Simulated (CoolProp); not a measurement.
The fluid at 345.9 K and 1.01 MPa flows at 1.3 m/s in a round tube of 20 mm bore and 15 µm roughness, fully developed (64/Re and Nu = 3.66 if laminar; Colebrook and Gnielinski if turbulent). The same conditions are run with several fluids, on thermodynamics alone (safety and materials aside).

The numbers come from the reference Helmholtz-energy equation of state of each fluid (normal hydrogen: Leachman 2009; R404A: Lemmon 2003; R143a: Lemmon and Jacobsen 2000; CHF3 (R23): Penoncello 2003; R407C: Lemmon 2003) in CoolProp. Blends and air are pseudo-pure fits.

Question: Rank normal hydrogen, R404A, R143a, CHF3 (R23), R407C by Reynolds number, highest first.

Answer: R404A (69200), R143a (64900), R407C (60200), CHF3 (R23) (39000), normal hydrogen (1860)

```json
[
 {"fluid": "normal hydrogen", "Darcy friction factor": "0.0345", "pressure drop (Pa/m)": "1.03", "heat-transfer coefficient (W/(m² K))": "38.2", "mass flow (kg/h)": "1.04"},
 {"fluid": "R404A", "Darcy friction factor": "0.0223", "pressure drop (Pa/m)": "36.0", "heat-transfer coefficient (W/(m² K))": "154", "mass flow (kg/h)": "56.3"},
 {"fluid": "R143a", "Darcy friction factor": "0.0225", "pressure drop (Pa/m)": "31.3", "heat-transfer coefficient (W/(m² K))": "152", "mass flow (kg/h)": "48.5"},
 {"fluid": "CHF3 (R23)", "Darcy friction factor": "0.0243", "pressure drop (Pa/m)": "26.4", "heat-transfer coefficient (W/(m² K))": "90.7", "mass flow (kg/h)": "37.9"},
 {"fluid": "R407C", "Darcy friction factor": "0.0227", "pressure drop (Pa/m)": "32.2", "heat-transfer coefficient (W/(m² K))": "134", "mass flow (kg/h)": "49.4"}
]
```

Transport values come from each fluid's own correlations; those of R143a are estimates that may be off by 10 % or more.
